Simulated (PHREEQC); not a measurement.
3.1 g of hydrous ferric oxide (600 m²/g; 0.2 weak and 0.005 strong sites per Fe, Dzombak-Morel constants, diffuse double layer) in 1 kg of water with 0.001 mol/kgw of an inert sodium salt and 0.0068 mol MgCl2 and 7.4e-06 mol CuSO4, at 25 °C; the pH is set by adding NaOH or the inert anion's acid. Oxygen is held at 0.21 atm. CO2 from the air is kept out. Nothing may precipitate in this run.

Equilibrium calculation in PHREEQC: ion-association model, wateq4f.dat.

Task: Predict S sorbed (%), surface charge σ (C/m²) at pH = 4, 5.5, 6, 6.5, 9.

Result: 
| pH | S sorbed (%) | surface charge σ (C/m²) |
|---|---|---|
| 4 | 100.0 | 0.259 |
| 5.5 | 99.6 | 0.101 |
| 6 | 98.0 | 0.067 |
| 6.5 | 89.9 | 0.042 |
| 9 | 4.3 | 0.016 |

Along this series the solution becomes supersaturated in solids that the run did not let form, among them Brucite. The database's constant for dissolved Cu(OH)2 is higher than later reviews accept.
